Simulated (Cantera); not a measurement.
An adiabatic, constant-volume homogeneous reactor starts with CH3OH : O2 : N2 = 1 : 0.938 : 8.62 (molar parts), equivalence ratio 1.6, at 1648 K and 100000 Pa.

Model: GRI-Mech 3.0 (53 species, 325 reactions), integrated in Cantera. GRI-Mech 3.0 was tuned for natural gas; its chemistry of methanol as a main component is partial and can be far from experiment.

Q: Predict: time of steepest temperature rise; temperature at 0.400 s; equilibrium temperature; x(O2) at 0.400 s; x(NO) at 0.400 s; x(CH2O) at 0.400 s; x(O) at 0.400 s; x(H2O2) at 0.400 s.

A: 
* **time of steepest temperature rise**: 72.0 µs
* **temperature at 0.400 s**: 2623 K
* **equilibrium temperature**: 2623 K
* **x(O2) at 0.400 s**: 0.000607 (gas-phase equilibrium 0.000607)
* **x(NO) at 0.400 s**: 0.00147 (gas-phase equilibrium 0.00147)
* **x(CH2O) at 0.400 s**: 1.66e-9 (gas-phase equilibrium 1.66e-9)
* **x(O) at 0.400 s**: 0.000482 (gas-phase equilibrium 0.000482)
* **x(H2O2) at 0.400 s**: 3.71e-8 (gas-phase equilibrium 3.71e-8)
